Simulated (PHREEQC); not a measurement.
Dissolve 0.0015 mol/kgw SrCl2, 0.052 mol/kgw Na2SO4 and 5.9e-05 mol/kgw H4SiO4 at 25 °C. Closed to the air; pH follows from the charge balance.

Computed with PHREEQC (ion-association model, wateq4f.dat).

No solid was allowed to form.

Order these S species by the share of S that they hold, largest first: SO4-2, SrSO4, NaSO4-.

SO4-2 (85 %), NaSO4- (14 %), SrSO4 (1.4 %)

The pH is 7.04 and the ionic strength 0.143 mol/kgw. Saturation is exceeded, for instance for Celestite; the values hold only as long as no solid forms. Complexes and solids missing from the database can't appear.
